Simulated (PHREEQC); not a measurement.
PHREEQC input (ion-association model, wateq4f.dat):

```
SOLUTION_SPECIES
  PO4-3 + 3H+ = H3PO4  # constants of phreeqc.dat
    -log_k 21.721
    -delta_h -10.1 kJ
SOLUTION 1
  temp 25
  units mol/kgw
  pH 7 charge
  Se(6) 0.0035
  P 0.082
END
```

Output (species under 1e-12 mol/kgw left out):

```
Initial solution 1.

-----------------------------Solution composition------------------------------

	Elements           Molality       Moles

	P                 8.200e-02   8.200e-02
	Se(6)             3.500e-03   3.500e-03

----------------------------Description of solution----------------------------

                                       pH  =   1.634      Charge balance
                                       pe  =   4.000
                        Activity of water  =   0.998
                 Ionic strength (mol/kgw)  =   2.865e-02
                       Mass of water (kg)  =   1.000e+00
                 Total alkalinity (eq/kg)  =  -8.900e-02
                       Temperature (°C)  =  25.00
                  Electrical balance (eq)  =  -2.312e-11
 Percent error, 100*(Cat-|An|)/(Cat+|An|)  =  -0.00
                               Iterations  =   9
                                  Total H  = 1.112654e+02
                                  Total O  = 5.584822e+01

----------------------------Distribution of species----------------------------

                                               Log       Log       Log    mole V
   Species          Molality    Activity  Molality  Activity     Gamma  cm³/mol

   H+              2.654e-02   2.325e-02    -1.576    -1.634    -0.058      0.00
   H2O             5.551e+01   9.981e-01     1.744    -0.001     0.000     18.07
P             8.200e-02
   H3PO4           6.107e-02   6.148e-02    -1.214    -1.211     0.003     (0)
   H2PO4-          2.093e-02   1.796e-02    -1.679    -1.746    -0.066     (0)
   HPO4-2          8.937e-08   4.797e-08    -7.049    -7.319    -0.270     (0)
Se(6)         3.500e-03
   SeO4-2          2.111e-03   1.114e-03    -2.675    -2.953    -0.278     (0)
   HSeO4-          1.389e-03   1.183e-03    -2.857    -2.927    -0.069     (0)

------------------------------Saturation indices-------------------------------

  Phase               SI** log IAP   log K(298 K,   1 atm)

  H2(g)           -11.27    -14.42   -3.15  H2
  H2O(g)           -1.51     -0.00    1.51  H2O
  O2(g)           -60.65    -63.55   -2.89  O2

**For a gas, SI = log10(fugacity). Fugacity = pressure * phi / 1 atm.
  For ideal gases, phi = 1.
```

This is a speciation only: nothing precipitates in the calculation. H3PO4, which wateq4f.dat lacks, is added to it with the constant of phreeqc.dat. Rows of some solids may be left out of the saturation table. The pe isn't typed and stays at its default of 4, so the indices of metals, sulfur and redox gases mean little.
